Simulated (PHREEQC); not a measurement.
Predominance of Mn at 25 °C: total Mn 6e-05 mol/kgw, S(6) 0.00012, Cl 0.0032, in an inert sodium salt; pH is set by adding NaOH or an inert acid, and the ionic strength runs from 0.11 to 0.25 mol/kgw over the map. No CO2 enters from the air. The second axis is pe, inside the stability field of water, with full redox equilibrium. Only these solids could form: Pyrochroite, MnS(Green), Pyrolusite, Manganite, Hausmannite, Bixbyite.  Each point names the form that holds most of the Mn.

Equilibrium calculation in PHREEQC: ion-association model, wateq4f.dat.

Task: Which form predominates at each of these points? (1) pH 1, pe 0 (Eh 0.00 V); (2) pH 12, pe -6 (Eh -0.35 V); (3) pH 12, pe -9 (Eh -0.53 V); (4) pH 10, pe 3 (Eh 0.18 V); (5) pH 8, pe 11 (Eh 0.65 V); (6) pH 7, pe -4 (Eh -0.24 V); (7) pH 12, pe -3 (Eh -0.18 V).

Result: (1) Mn+2; (2) Pyrochroite (solid); (3) Pyrochroite (solid); (4) Hausmannite (solid); (5) Pyrolusite (solid); (6) Mn+2; (7) Hausmannite (solid).

Phases and species missing from the database can't appear, and slow reactions may keep a real system off this map.  Bromine and chlorine redox is not in the database.
